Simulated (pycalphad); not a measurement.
An equivalent pycalphad script:

```python
from pycalphad import Database, equilibrium, calculate, variables as v
import numpy as np
db = Database('COST507.tdb')
comps = ['SI', 'TI', 'VA']
phases = ['BCC_A2', 'DIAMOND_A4', 'HCP_A3', 'LIQUID', 'SI2TI', 'SI3TI5', 'SI4TI5', 'SITI', 'SITI3']
eq = equilibrium(db, comps, phases, {v.X('TI'): 0.005, v.T: np.arange(2600, 499, -50), v.P: 101325, v.N: 1}, output=['HM', 'SM'])
```

Computed with pycalphad from the COST 507 light-alloy database (1999), at 1 atm. The data set is of 1999 and partly superseded. Phase fractions are per mole of atoms. Kinetics are ignored, which matters at the lower temperatures.

Results at three of the temperatures:

```
T = 2500.00 K, P = 101325 Pa, N = 1 mol of atoms
G = -148666 J/mol, H = 107558 J/mol, S = 102.49 J/(mol K)  (SER reference)
chemical potentials (J/mol): Si -147380, Ti -404508
phase             fraction      x(Si)      x(Ti)
LIQUID              1.0000     0.9950     0.0050
```

```
T = 1900.00 K, P = 101325 Pa, N = 1 mol of atoms
G = -89316 J/mol, H = 91183 J/mol, S = 95.00 J/(mol K)  (SER reference)
chemical potentials (J/mol): Si -88138, Ti -323874
phase             fraction      x(Si)      x(Ti)
LIQUID              1.0000     0.9950     0.0050
```

```
T = 750.00 K, P = 101325 Pa, N = 1 mol of atoms
G = -20346 J/mol, H = 9647 J/mol, S = 39.99 J/(mol K)  (SER reference)
chemical potentials (J/mol): Si -19438, Ti -201150
phase             fraction      x(Si)      x(Ti)
DIAMOND_A4          0.9850     1.0000      1e-14
SI2TI               0.0150     0.6667     0.3333
```

Changes of the phase set, refined by bisection:

```tsv
T (K)	phases above	phases below
1684.8	liquid	diamond (Si) + liquid
1604.2	diamond (Si) + liquid	diamond (Si) + SI2TI
```

Database names, with the compositions (at.%) that they take in these runs: SI2TI: Si 67 Ti 33. DIAMOND_A4 is diamond (Si).
